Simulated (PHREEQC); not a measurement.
A solution holds 0.11 mmol/kgw NaHCO3, 11 mmol/kgw Na2HPO4 and 18 mmol/kgw KCl, at 25 °C. Closed to the air; pH follows from the charge balance.

All values are PHREEQC results (ion-association model, phreeqc.dat), not measurements.

This is a speciation only: nothing precipitates in the calculation.

Problem. What pH does the model give?

Solution. pH 9.21.

Problem. In which forms is C present?

Solution. HCO3- 85 %, CO3-2 12 %, NaCO3- 2.2 %, NaHCO3 0.7 % of the C.

Complexes and solids missing from the database can't appear.
